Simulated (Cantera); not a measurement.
Input: 1 mol (CH3)2SiCl2, 2.1 mol CH4, 1.4 mol H2.

Cantera equilibrium calculation (NASA polynomials, part measured and part estimated; ideal gas, pure solids and liquids). Candidate condensed phases: C, C6H6, C7H8, C8H18, Si, SiC; 109 gas species. The feed counts by its element totals alone. The tables' values for SiCl3 are old estimates. Rates play no part.

Question: What condenses at these points (T in °C, P in Pa): (1475, 270); (1875, 100000); (2275, 5200); (2075, 100); (1175, 1900)?

Answer: 
```tsv
T (°C)	P in Pa	condensed phases	Si condensed (%)
1475	270	C + SiC	96.9
1875	100000	C + SiC	91.6
2275	5200	C + SiC	18.4
2075	100	C	0.0
1175	1900	C + SiC	98.9
```
